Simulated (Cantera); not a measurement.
An isothermal, constant-pressure homogeneous reactor starts with 0.218 % C₂H₄, 0.536 % O₂, 99.2 % N₂, equivalence ratio 1.2, at 1550 K and 7.10 bar.

Computed with Cantera and GRI-Mech 3.0 (53 species, 325 reactions). GRI-Mech 3.0 was tuned for natural gas; its chemistry of ethylene as a main component is partial and can be far from experiment.

One state of this run: x C₂H₄ = <1e-12; x O₂ = 3.17e-9; x HO₂ = 1.03e-12; x O = 4.89e-10; x NO = 1.16e-5. x: mole fraction; the columns are a selection and need not sum to one.

**Question.** Which value of t (s) does it belong to?
A) 0.711
B) 3.00
C) 0.0400
D) 0.00949

**Answer.** C, 0.0400
